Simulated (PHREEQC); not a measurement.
PHREEQC input (ion-association model, phreeqc.dat):

```
SOLUTION 1
  temp 25
  units mmol/kgw
  pH 7 charge
  P 1.8
  K 1.847
END
```

Output (species under 1e-08 mol/kgw left out):

```
Initial solution 1.

-----------------------------Solution composition------------------------------

	Elements           Molality       Moles

	K                 1.847e-03   1.847e-03
	P                 1.800e-03   1.800e-03

----------------------------Description of solution----------------------------

                                       pH  =   5.602      Charge balance
                                       pe  =   4.000
    Specific Conductance (µS/cm,  25°C)  = 191
                        Density (g/cm³)  =   0.99721
                               Volume (L)  =   1.00304
                        Activity of water  =   1.000
                 Ionic strength (mol/kgw)  =   1.900e-03
                       Mass of water (kg)  =   1.000e+00
                 Total alkalinity (eq/kg)  =   4.700e-05
                       Temperature (°C)  =  25.00
                  Electrical balance (eq)  =   8.463e-18
 Percent error, 100*(Cat-|An|)/(Cat+|An|)  =   0.00
                               Iterations  =   9
                                  Total H  = 1.110160e+02
                                  Total O  = 5.551342e+01

----------------------------Distribution of species----------------------------

                                               Log       Log       Log    mole V
   Species          Molality    Activity  Molality  Activity     Gamma  cm³/mol

   H+              2.619e-06   2.503e-06    -5.582    -5.602    -0.020      0.00
   H2O             5.551e+01   9.999e-01     1.744    -0.000     0.000     18.07
K             1.847e-03
   K+              1.847e-03   1.759e-03    -2.734    -2.755    -0.021      9.02
   KHPO4-          1.488e-07   1.419e-07    -6.827    -6.848    -0.021     38.12
P             1.800e-03
   H2PO4-          1.749e-03   1.668e-03    -2.757    -2.778    -0.021     33.22
   HPO4-2          5.008e-05   4.137e-05    -4.300    -4.383    -0.083      6.76
   H3PO4           6.145e-07   6.147e-07    -6.211    -6.211     0.000     47.41
   KHPO4-          1.488e-07   1.419e-07    -6.827    -6.848    -0.021     38.12

------------------------------Saturation indices-------------------------------

  Phase               SI** log IAP   log K(298 K,   1 atm)

  H2(g)           -19.25    -22.35   -3.10  H2
  H2O(g)           -1.50     -0.00    1.50  H2O
  O2(g)           -44.78    -47.67   -2.89  O2

**For a gas, SI = log10(fugacity). Fugacity = pressure * phi / 1 atm.
  For ideal gases, phi = 1.
```

No solid was allowed to form. Species that the database lacks are ignored. Rows of some solids may be left out of the saturation table. The pe isn't typed and stays at its default of 4, so the indices of metals, sulfur and redox gases mean little.
